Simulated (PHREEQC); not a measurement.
0.85 mol of Quartz (SiO2) reacts with 1 kg of water at 25 °C by the database's rate law, with 49 m² per mol, salt factor 1. O2 is buffered at 0.21 atm. CO2 from the air is kept out. Nothing may precipitate in this run.

Base run: PHREEQC, ion-association model, phreeqc.dat. Each further column changes one thing. The table gives dissolved Si (mol/kgw).

```json
[
 {"time (s)": "6000", "base": "5.08e-9", "surface area ten times larger": "5.08e-8", "temperature from 25 to 40 °C": "(withheld)"},
 {"time (s)": "15100", "base": "1.28e-8", "surface area ten times larger": "1.28e-7", "temperature from 25 to 40 °C": "(withheld)"},
 {"time (s)": "37900", "base": "3.21e-8", "surface area ten times larger": "3.20e-7", "temperature from 25 to 40 °C": "(withheld)"},
 {"time (s)": "95100", "base": "8.04e-8", "surface area ten times larger": "8.01e-7", "temperature from 25 to 40 °C": "4.57e-7"},
 {"time (s)": "379000", "base": "3.20e-7", "surface area ten times larger": "(withheld)", "temperature from 25 to 40 °C": "(withheld)"},
 {"time (s)": "951000", "base": "8.01e-7", "surface area ten times larger": "7.74e-6", "temperature from 25 to 40 °C": "4.52e-6"},
 {"time (s)": "2390000", "base": "2.00e-6", "surface area ten times larger": "1.84e-5", "temperature from 25 to 40 °C": "1.11e-5"},
 {"time (s)": "6000000", "base": "4.95e-6", "surface area ten times larger": "4.02e-5", "temperature from 25 to 40 °C": "(withheld)"}
]
```

**Question.** Some entries are withheld; supply them.

**Answer.** 
- 6000, temperature from 25 to 40 °C: 2.89e-8
- 15100, temperature from 25 to 40 °C: 7.27e-8
- 37900, temperature from 25 to 40 °C: 1.82e-7
- 379000, surface area ten times larger: 3.16e-6
- 379000, temperature from 25 to 40 °C: 1.81e-6
- 6000000, temperature from 25 to 40 °C: 2.66e-5

 Away from 25 °C the constants follow the database's enthalpies or fits; those with neither stay at their 25 °C values.
